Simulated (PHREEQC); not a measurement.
Part of a PHREEQC output (ion-association model, wateq4f.dat) (species under 1e-09 mol/kgw left out):

```
Initial solution 1.

-----------------------------Solution composition------------------------------

	Elements           Molality       Moles

	C(4)              4.590e-02   4.590e-02
	Fe(3)             2.100e-04   2.100e-04
	K                 8.400e-02   8.400e-02
	N(5)              6.300e-04   6.300e-04

----------------------------Description of solution----------------------------

                                       pH  =  10.603      Charge balance
                                       pe  =   4.000
                        Activity of water  =   0.998
                 Ionic strength (mol/kgw)  =   1.207e-01
                       Mass of water (kg)  =   1.000e+00
                 Total alkalinity (eq/kg)  =   8.358e-02
                       Total CO2 (mol/kg)  =   4.590e-02
                       Temperature (°C)  =  25.00
                  Electrical balance (eq)  =   4.197e-15
 Percent error, 100*(Cat-|An|)/(Cat+|An|)  =   0.00
                               Iterations  =   9
                                  Total H  = 1.110230e+02
                                  Total O  = 5.564718e+01

----------------------------Distribution of species----------------------------

                                               Log       Log       Log    mole V
   Species          Molality    Activity  Molality  Activity     Gamma  cm³/mol

   OH-             5.354e-04   4.000e-04    -3.271    -3.398    -0.127     (0)
   H2O             5.551e+01   9.978e-01     1.744    -0.001     0.000     18.07
C(4)          4.590e-02
   CO3-2           3.673e-02   1.338e-02    -1.435    -1.874    -0.439     (0)
   HCO3-           9.170e-03   7.124e-03    -2.038    -2.147    -0.110     (0)
   CO2             3.899e-07   4.009e-07    -6.409    -6.397     0.012     (0)
Fe(3)         2.100e-04
   Fe(OH)4-        2.057e-04   1.598e-04    -3.687    -3.796    -0.110     (0)
   Fe(OH)3         4.266e-06   4.386e-06    -5.370    -5.358     0.012     (0)
   Fe(OH)2+        1.097e-09   8.521e-10    -8.960    -9.070    -0.110     (0)
K             8.400e-02
   K+              8.400e-02   6.302e-02    -1.076    -1.201    -0.125     (0)
N(5)          6.300e-04
   NO3-            6.300e-04   4.649e-04    -3.201    -3.333    -0.132     (0)

------------------------------Saturation indices-------------------------------

  Phase               SI** log IAP   log K(298 K,   1 atm)

  CO2(g)           -4.93     -6.40   -1.47  CO2
  Fe(OH)3(a)        2.31      7.20    4.89  Fe(OH)3
  Goethite          8.20      7.20   -1.00  FeOOH
  H2(g)           -29.21    -32.36   -3.15  H2
  H2O(g)           -1.51     -0.00    1.51  H2O
  Hematite         18.42     14.41   -4.01  Fe2O3
  Maghemite         8.02     14.41    6.39  Fe2O3
  O2(g)           -24.78    -27.67   -2.89  O2

**For a gas, SI = log10(fugacity). Fugacity = pressure * phi / 1 atm.
  For ideal gases, phi = 1.
```

Question: What share of the C does its main species hold, and what mean charge does dissolved C carry?

Answer: CO3-2 holds 80 % of the C; over all its species the charge per C is -1.80.

Precipitation was switched off in this run. Saturation is exceeded, for instance for Fe(OH)3(a), Hematite (slow to form); the values hold only as long as no solid forms. Complexes and solids missing from the database can't appear. Rows of some solids may be left out of the saturation table. The pe isn't typed and stays at its default of 4, so the indices of metals, sulfur and redox gases mean little.
